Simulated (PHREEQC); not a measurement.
PHREEQC input (ion-association model, phreeqc.dat):

```
SOLUTION 1
  temp 25
  units mol/kgw
  pH 7 charge
  S(6) 0.00257
  Zn 0.0017
END
```

Output (species under 1e-10 mol/kgw left out):

```
Initial solution 1.

-----------------------------Solution composition------------------------------

	Elements           Molality       Moles

	S(6)              2.570e-03   2.570e-03
	Zn                1.700e-03   1.700e-03

----------------------------Description of solution----------------------------

                                       pH  =   2.851      Charge balance
                                       pe  =   4.000
    Specific Conductance (µS/cm,  25°C)  = 929
                        Density (g/cm³)  =   0.99739
                               Volume (L)  =   1.00298
                        Activity of water  =   1.000
                 Ionic strength (mol/kgw)  =   7.693e-03
                       Mass of water (kg)  =   1.000e+00
                 Total alkalinity (eq/kg)  =  -1.740e-03
                       Temperature (°C)  =  25.00
                  Electrical balance (eq)  =   9.522e-15
 Percent error, 100*(Cat-|An|)/(Cat+|An|)  =   0.00
                               Iterations  =   6
                                  Total H  = 1.110142e+02
                                  Total O  = 5.551650e+01

----------------------------Distribution of species----------------------------

                                               Log       Log       Log    mole V
   Species          Molality    Activity  Molality  Activity     Gamma  cm³/mol

   H+              1.528e-03   1.408e-03    -2.816    -2.851    -0.036      0.00
   H2O             5.551e+01   9.999e-01     1.744    -0.000     0.000     18.07
S(6)          2.570e-03
   SO4-2           2.029e-03   1.415e-03    -2.693    -2.849    -0.157     14.72
   ZnSO4           3.179e-04   3.185e-04    -3.498    -3.497     0.001     21.71
   HSO4-           2.123e-04   1.936e-04    -3.673    -3.713    -0.040     40.33
   Zn(SO4)2-2      5.291e-06   3.662e-06    -5.276    -5.436    -0.160    -12.87
Zn            1.700e-03
   Zn+2            1.377e-03   9.604e-04    -2.861    -3.018    -0.156    -25.18
   ZnSO4           3.179e-04   3.185e-04    -3.498    -3.497     0.001     21.71
   Zn(SO4)2-2      5.291e-06   3.662e-06    -5.276    -5.436    -0.160    -12.87
   ZnOH+           8.201e-10   7.480e-10    -9.086    -9.126    -0.040     (0)

------------------------------Saturation indices-------------------------------

  Phase               SI** log IAP   log K(298 K,   1 atm)

  H2(g)           -13.75    -16.85   -3.10  H2
  H2O(g)           -1.50     -0.00    1.50  H2O
  O2(g)           -55.78    -58.67   -2.89  O2
  Zn(OH)2(e)       -8.81      2.69   11.50  Zn(OH)2

**For a gas, SI = log10(fugacity). Fugacity = pressure * phi / 1 atm.
  For ideal gases, phi = 1.
```

Precipitation was switched off in this run. Rows of some solids may be left out of the saturation table. The pe isn't typed and stays at its default of 4, so the indices of metals, sulfur and redox gases mean little.
